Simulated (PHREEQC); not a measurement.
Part of a PHREEQC output (ion-association model, wateq4f.dat) (species under 1e-09 mol/kgw left out):

```
Initial solution 1.

-----------------------------Solution composition------------------------------

	Elements           Molality       Moles

	Cl                9.200e-03   9.200e-03
	Na                3.000e-03   3.000e-03
	S(6)              8.000e-04   8.000e-04
	Zn                4.600e-03   4.600e-03

----------------------------Description of solution----------------------------

                                       pH  =   8.139      Charge balance
                                       pe  =   4.000
                        Activity of water  =   1.000
                 Ionic strength (mol/kgw)  =   1.439e-02
                       Mass of water (kg)  =   1.000e+00
                 Total alkalinity (eq/kg)  =   1.400e-03
                       Temperature (°C)  =  20.00
                  Electrical balance (eq)  =  -1.637e-17
 Percent error, 100*(Cat-|An|)/(Cat+|An|)  =  -0.00
                               Iterations  =  12
                                  Total H  = 1.110138e+02
                                  Total O  = 5.551082e+01

----------------------------Distribution of species----------------------------

                                               Log       Log       Log    mole V
   Species          Molality    Activity  Molality  Activity     Gamma  cm³/mol

   OH-             1.057e-06   9.351e-07    -5.976    -6.029    -0.053     (0)
   H+              8.047e-09   7.258e-09    -8.094    -8.139    -0.045      0.00
   H2O             5.551e+01   9.997e-01     1.744    -0.000     0.000     18.05
Cl            9.200e-03
   Cl-             9.075e-03   8.030e-03    -2.042    -2.095    -0.053     (0)
   ZnOHCl          8.123e-05   8.150e-05    -4.090    -4.089     0.001     (0)
   ZnCl+           4.337e-05   3.843e-05    -4.363    -4.415    -0.052     (0)
   ZnCl2           3.156e-07   3.166e-07    -6.501    -6.499     0.001     (0)
   ZnCl3-          3.122e-09   2.767e-09    -8.506    -8.558    -0.052     (0)
Na            3.000e-03
   Na+             2.995e-03   2.661e-03    -2.524    -2.575    -0.051     (0)
   NaSO4-          5.475e-06   4.879e-06    -5.262    -5.312    -0.050     (0)
S(6)          8.000e-04
   SO4-2           6.036e-04   3.779e-04    -3.219    -3.423    -0.203     (0)
   ZnSO4           1.889e-04   1.896e-04    -3.724    -3.722     0.001     (0)
   NaSO4-          5.475e-06   4.879e-06    -5.262    -5.312    -0.050     (0)
   Zn(SO4)2-2      9.774e-07   6.055e-07    -6.010    -6.218    -0.208     (0)
Zn            4.600e-03
   Zn+2            3.498e-03   2.225e-03    -2.456    -2.653    -0.196     (0)
   Zn(OH)2         5.297e-04   5.314e-04    -3.276    -3.275     0.001     (0)
   ZnOH+           2.576e-04   2.285e-04    -3.589    -3.641    -0.052     (0)
   ZnSO4           1.889e-04   1.896e-04    -3.724    -3.722     0.001     (0)
   ZnOHCl          8.123e-05   8.150e-05    -4.090    -4.089     0.001     (0)
   ZnCl+           4.337e-05   3.843e-05    -4.363    -4.415    -0.052     (0)
   Zn(SO4)2-2      9.774e-07   6.055e-07    -6.010    -6.218    -0.208     (0)
   ZnCl2           3.156e-07   3.166e-07    -6.501    -6.499     0.001     (0)
   Zn(OH)3-        2.609e-07   2.315e-07    -6.584    -6.636    -0.052     (0)
   ZnCl3-          3.122e-09   2.767e-09    -8.506    -8.558    -0.052     (0)

------------------------------Saturation indices-------------------------------

  Phase               SI** log IAP   log K(293 K,   1 atm)

  Bianchite        -4.31     -6.08   -1.76  ZnSO4:6H2O
  Goslarite        -4.07     -6.08   -2.00  ZnSO4:7H2O
  H2(g)           -24.28    -27.41   -3.13  H2
  H2O(g)           -1.64     -0.00    1.64  H2O
  Halite           -6.24     -4.67    1.57  NaCl
  Mirabilite       -7.22     -8.57   -1.35  Na2SO4:10H2O
  O2(g)           -36.35    -39.21   -2.85  O2
  Thenardite       -8.40     -8.57   -0.17  Na2SO4
  Zincite(c)        2.21     13.63   11.41  ZnO
  Zincosite        -9.33     -6.08    3.25  ZnSO4
  Zn(OH)2-a         1.18     13.63   12.45  Zn(OH)2
  Zn(OH)2-b         1.88     13.63   11.75  Zn(OH)2
  Zn(OH)2-c         1.43     13.63   12.20  Zn(OH)2
  Zn(OH)2-e         2.13     13.63   11.50  Zn(OH)2
  Zn(OH)2-g         1.92     13.63   11.71  Zn(OH)2
  Zn2(OH)2SO4       0.05      7.55    7.50  Zn2(OH)2SO4
  Zn2(OH)3Cl        1.82     17.02   15.20  Zn2(OH)3Cl
  Zn3O(SO4)2      -18.32      1.48   19.80  ZnO:2ZnSO4
  Zn4(OH)6SO4       6.40     34.80   28.40  Zn4(OH)6SO4
  Zn5(OH)8Cl2       9.16     47.66   38.50  Zn5(OH)8Cl2
  ZnCl2           -14.09     -6.84    7.25  ZnCl2
  ZnMetal         -36.87    -10.65   26.22  Zn
  ZnO(a)            2.32     13.63   11.31  ZnO
  ZnSO4:H2O        -5.64     -6.08   -0.44  ZnSO4:H2O

**For a gas, SI = log10(fugacity). Fugacity = pressure * phi / 1 atm.
  For ideal gases, phi = 1.
```

Q: What share of the Zn does its main species hold, and what mean charge does dissolved Zn carry?

A: Zn+2 holds 76 % of the Zn; over all its species the charge per Zn is 1.59.

This is a speciation only: nothing precipitates in the calculation. The solution is supersaturated, for example in Zn(OH)2-e, Zn5(OH)8Cl2, so a real one may precipitate; this is no full list. Rows of some solids may be left out of the saturation table. The pe isn't typed and stays at its default of 4, so the indices of metals, sulfur and redox gases mean little.
